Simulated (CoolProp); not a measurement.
A single-stage vapour-compression cycle with the fluid: evaporating at 224.15 K (dew point), condensing at 282.15 K (bubble point), superheat 10 K, subcooling 2 K, compressor efficiency 0.6, no pressure losses. The same conditions are run with several fluids, on thermodynamics alone (safety and materials aside).

Computed with CoolProp (reference Helmholtz-energy equation of state of each fluid (isobutene: Lemmon 2005; R124: de Vries 1995; R152A: Outcalt 1996; ethane: Bücker 2006; 1-butene: Lemmon 2005)).

```csv
fluid,cooling COP,pressure ratio,discharge temperature (K),refrigerating effect (kJ/kg),volumetric capacity (kJ/m³)
isobutene,1.90,13.4,345.5,320,127
R124,1.85,14.4,336.4,130,145
R152A,1.87,…,…,268,268
ethane,1.53,5.16,…,273,…
1-butene,1.90,13.4,…,324,125
```

Question: Some entries are withheld; supply them.

Answer: 
- R152A, pressure ratio: 12.4
- R152A, discharge temperature (K): 376.0
- ethane, discharge temperature (K): 352.4
- ethane, volumetric capacity (kJ/m³): 2680
- 1-butene, discharge temperature (K): 350.4
